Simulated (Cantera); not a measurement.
## Equilibrium for sublimation and decomposition of ceramics: SiO₂ + C + H₂

Input: 1 mol SiO₂, 0.0058 mol C, a varied amount of H₂, equilibrated at 1.00 bar.

Equilibrium computed with Cantera from the NASA thermochemical tables; the gas is ideal and each condensed phase is pure. Candidate condensed phases: C, C₆H₆, C₇H₈, C₈H₁₈, H₂O, Si, SiC, SiO₂; 123 gas species. Mutual solubility and eutectic melting of coexisting phases are not modelled. The tables hold silica as quartz up to 1696 K and as liquid above; real silica turns to tridymite and cristobalite and melts near 1996 K. Rates play no part.

Stable condensed phases:

```
T in °C \ n(H₂) in mol
         0.14 0.19 0.25 0.34 0.46 0.61 0.82  1.1  1.5    2  2.7
   2000     A    A    A    A    A    A    A    A    A    A    A
   1950     A    A    A    A    A    A    A    A    A    A    A
   1900     A    A    A    A    A    A    A    A    A    A    A
   1850     A    A    A    A    A    A    A    A    A    A    A
   1800     A    A    A    A    A    A    A    A    A    A    A
   1750     A    A    A    A    A    A    A    A    A    A    A
   1700     A    A    A    A    A    A    A    A    A    A    A
   1650     A    A    A    A    A    A    A    A    A    A    A
   1600     A    A    A    A    A    A    A    A    A    A    A
   1550     B    A    A    A    A    A    A    A    A    A    A
   1500     B    B    B    A    A    A    A    A    A    A    A
   1450     B    B    B    B    B    B    A    A    A    A    A
   1400     B    B    B    B    B    B    B    B    A    A    A
```

A: SiO₂; B: SiC + SiO₂.
